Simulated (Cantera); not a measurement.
Charge: 1 mol TiO₂, 3.6 mol CH₄, 4.6 mol N₂, held at 300 Pa.

Method: chemical equilibrium by Gibbs-energy minimisation in Cantera with the NASA 1993 tables (ideal gas, pure condensed phases). Candidate condensed phases: C, C₆H₆, C₇H₈, C₈H₁₈, H₂O, Ti, TiC, TiN, TiO, TiO₂, Ti₂O₃, Ti₃O₅, Ti₄O₇; 139 gas species. TiC: taken at fixed stoichiometry. Equilibrium is a limit: real reactors are often held back by kinetics, nucleation or transport.

x: gas mole fraction; n: condensed amount in mol.

```
T (K)   x H₂   x N₂   x CO       x H     x HCN  x C₂H₂ (acetylene)  x HNC  n C(graphite)  n TiC(s)
-----  -----  -----  -----  --------  --------  ------------------  -----  -------------  --------
1598   0.521  0.333  0.145  0.000701  0.000842             1.40e-5      ?          0.588      1.00
1648   0.520  0.333  0.145   0.00117   0.00114             2.33e-5      ?          0.583      1.00
1698   0.519  0.332  0.145   0.00190   0.00151             3.74e-5      ?          0.578      1.00
1748   0.518  0.332  0.145   0.00300   0.00196             5.85e-5      ?          0.570      1.00
1798   0.517  0.331  0.145   0.00462   0.00252             8.92e-5      ?          0.561      1.00
1848   0.515  0.331  0.144   0.00694   0.00318            0.000133      ?          0.550      1.00
1898   0.512  0.330  0.144    0.0102   0.00396            0.000193      ?          0.537      1.00
1948   0.508  0.328  0.144    0.0147   0.00488            0.000274      ?          0.521     1.000
1998   0.502  0.327  0.143    0.0208   0.00593            0.000381      ?          0.502     1.000
2048   0.496  0.325  0.143    0.0288   0.00711            0.000520      ?          0.479     1.000
```

Question: Complete the blanks.

Answer: 
- 1598, x HNC: 1.91e-5
- 1648, x HNC: 2.97e-5
- 1698, x HNC: 4.48e-5
- 1748, x HNC: 6.60e-5
- 1798, x HNC: 9.50e-5
- 1848, x HNC: 0.000134
- 1898, x HNC: 0.000185
- 1948, x HNC: 0.000252
- 1998, x HNC: 0.000336
- 2048, x HNC: 0.000440
